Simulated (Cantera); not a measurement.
## Reactions in the system Cl-F-Pb

Standard-state values (1 bar) from the NASA 1993 polynomials, evaluated with Cantera. Values are per mole of reaction as written; species without (g) are pure solids or liquids, kept so even where they would boil at 1 bar.

PbF₂ + 2 Cl(g) → 2 F(g) + PbCl₂

```csv
T (K),ΔH° (kJ),ΔS° (J/K),ΔG° (kJ),log10 K,condensed phases
523,234.7,12.6,228.1,-22.78,"PbF₂(s), PbCl₂(s)"
623,232.4,8.8,226.9,-19.03,"PbF₂(s), PbCl₂(s)"
723,227.7,1.8,226.4,-16.36,"PbF₂(s), PbCl₂(s)"
823,247.4,27.1,225.0,-14.28,"PbF₂(s), PbCl₂(l)"
923,248.8,28.8,222.3,-12.58,"PbF₂(s), PbCl₂(l)"
1023,250.8,30.8,219.3,-11.20,"PbF₂(s), PbCl₂(l)"
1123,238.4,19.6,216.3,-10.06,"PbF₂(l), PbCl₂(l)"
1223,238.5,19.7,214.4,-9.16,"PbF₂(l), PbCl₂(l)"
1323,238.5,19.8,212.4,-8.39,"PbF₂(l), PbCl₂(l)"
1423,238.6,19.8,210.4,-7.72,"PbF₂(l), PbCl₂(l)"
1523,238.7,19.9,208.4,-7.15,"PbF₂(l), PbCl₂(l)"
```
